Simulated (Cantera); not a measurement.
Cantera run:

```python
import numpy as np
import cantera as ct

gas_names = """
    C CN CO CO2 C2 CCN CNC C2N2 C2O C3 C3O2 C4 C4N2 C5 N NCO NO NO2 NO3 N2 N2O O O2 O3 Ti TiO TiO2
""".split()
cond_names = """
    C(gr) Ti(a) Ti(b) Ti(L) TiC(s) TiC(L) TiN(s) TiN(L) TiO(a) TiO(b) TiO(L) TiO2(ru) TiO2(L) Ti2O3(a)
    Ti2O3(b) Ti2O3(L) Ti3O5(a) Ti3O5(b) Ti3O5(L) Ti4O7(s) Ti4O7(L)
""".split()


def load(file, names, dense=False):
    # The tables refer to 1 bar. Condensed volumes are neglected.
    table = {s.name: s for s in ct.Species.list_from_file(file)}
    out = []
    for n in names:
        d = dict(table[n].input_data)
        d["thermo"] = dict(d["thermo"], **{"reference-pressure": 1e5})
        if dense:
            d["equation-of-state"] = {"model": "constant-volume", "density": "1e6 g/cm^3"}
        out.append(ct.Species.from_dict(d))
    return out


gas = ct.Solution(thermo="ideal-gas", species=load("nasa_gas.yaml", gas_names))
cond = {s.name: ct.Solution(thermo="fixed-stoichiometry", species=[s], name=s.name)
        for s in load("nasa_condensed.yaml", cond_names, dense=True)}
atoms = {
    'Ti': {'Ti': 1},
    'CO': {'C': 1, 'O': 1},
    'N2': {'N': 2},
}
top_T = {'C(gr)': 4500}  # K; cautious upper limits of use, not melting points


def equilibrate(T, P, feed):
    n = {}
    for name, mol in feed.items():
        for a, k in atoms[name].items():
            n[a] = n.get(a, 0.0) + k * mol
    gas.TPX = T, P, n
    mass = sum(n.values()) * gas.mean_molecular_weight
    gas.equilibrate("TP")
    valid = [c for c in cond.values() if c.min_temp <= T <= top_T.get(c.name, c.max_temp)]
    mix = ct.Mixture([(gas, mass / gas.mean_molecular_weight)] + [(c, 0.0) for c in valid])
    mix.T, mix.P = T, P
    mix.equilibrate("TP", solver="vcs", rtol=1e-11, max_steps=5000)
    return mix


results = []
feed = {'Ti': 1, 'CO': 1.6, 'N2': 62}  # mol
T = 1123  # K
P = 133.322  # Pa
mix = equilibrate(T, P, feed)
results.append((T, P, feed, dict(zip(mix.species_names, mix.species_moles))))
x = sorted(zip(gas.X, gas.species_names), reverse=True)
print(f"T = {T:g} K  P = {P:g} Pa  gas = {mix.phase_moles(0):.4g} mol")
print("   x: " + "  ".join(f"{s} {v:.3e}" for v, s in x if v > 1e-05))
print("   condensed (mol): " + ("  ".join(f"{mix.phase(i).name} {mix.phase_moles(i):.4g}"
      for i in range(1, mix.n_phases) if mix.phase_moles(i) > 1e-12) or "none"))
```

Output:

```
T = 1123 K  P = 133.322 Pa  gas = 63.1 mol
   x: N2 9.746e-01  CO 2.536e-02
   condensed (mol): C(gr) 3.266e-06  TiN(s) 1
```

Method: chemical equilibrium by Gibbs-energy minimisation in Cantera with the NASA 1993 tables (ideal gas, pure condensed phases). TiN: taken at fixed stoichiometry.
